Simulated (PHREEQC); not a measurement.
PHREEQC input (ion-association model, phreeqc.dat):

```
SOLUTION 1
  temp 25
  units mol/kgw
  pH 7 charge
  S(6) 0.027037
  Cu(2) 0.027
  B 0.19
END
```

Output (species under 1e-08 mol/kgw left out):

```
Initial solution 1.

-----------------------------Solution composition------------------------------

	Elements           Molality       Moles

	B                 1.900e-01   1.900e-01
	Cu(2)             2.700e-02   2.700e-02
	S(6)              2.704e-02   2.704e-02

----------------------------Description of solution----------------------------

                                       pH  =   4.374      Charge balance
                                       pe  =   4.000
    Specific Conductance (µS/cm,  25°C)  = 3299
                        Density (g/cm³)  =   1.00562
                               Volume (L)  =   1.01038
                        Activity of water  =   0.996
                 Ionic strength (mol/kgw)  =   6.616e-02
                       Mass of water (kg)  =   1.000e+00
                 Total alkalinity (eq/kg)  =  -7.400e-05
                       Temperature (°C)  =  25.00
                  Electrical balance (eq)  =   1.791e-14
 Percent error, 100*(Cat-|An|)/(Cat+|An|)  =   0.00
                               Iterations  =  12
                                  Total H  = 1.115825e+02
                                  Total O  = 5.618437e+01

----------------------------Distribution of species----------------------------

                                               Log       Log       Log    mole V
   Species          Molality    Activity  Molality  Activity     Gamma  cm³/mol

   H+              5.014e-05   4.224e-05    -4.300    -4.374    -0.075      0.00
   H2O             5.551e+01   9.960e-01     1.744    -0.002     0.000     18.07
B             1.900e-01
   H3BO3           1.900e-01   1.929e-01    -0.721    -0.715     0.007     39.23
   H2BO3-          3.265e-06   2.628e-06    -5.486    -5.580    -0.094     (0)
Cu(2)         2.700e-02
   Cu+2            1.652e-02   7.410e-03    -1.782    -2.130    -0.348    -26.06
   CuSO4           1.047e-02   1.063e-02    -1.980    -1.973     0.007     13.09
   Cu2(OH)2+2      3.182e-06   1.336e-06    -5.497    -5.874    -0.377     (0)
   CuOH+           2.190e-06   1.747e-06    -5.660    -5.758    -0.098     (0)
   Cu(OH)2         8.479e-08   8.610e-08    -7.072    -7.065     0.007     (0)
S(6)          2.704e-02
   SO4-2           1.653e-02   7.027e-03    -1.782    -2.153    -0.372     15.36
   CuSO4           1.047e-02   1.063e-02    -1.980    -1.973     0.007     13.09
   HSO4-           3.585e-05   2.886e-05    -4.446    -4.540    -0.094     40.48

------------------------------Saturation indices-------------------------------

  Phase               SI** log IAP   log K(298 K,   1 atm)

  H2(g)           -16.80    -19.90   -3.10  H2
  H2O(g)           -1.50     -0.00    1.50  H2O
  O2(g)           -49.69    -52.59   -2.89  O2

**For a gas, SI = log10(fugacity). Fugacity = pressure * phi / 1 atm.
  For ideal gases, phi = 1.
```

No solid was allowed to form. Rows of some solids may be left out of the saturation table. The pe isn't typed and stays at its default of 4, so the indices of metals, sulfur and redox gases mean little.
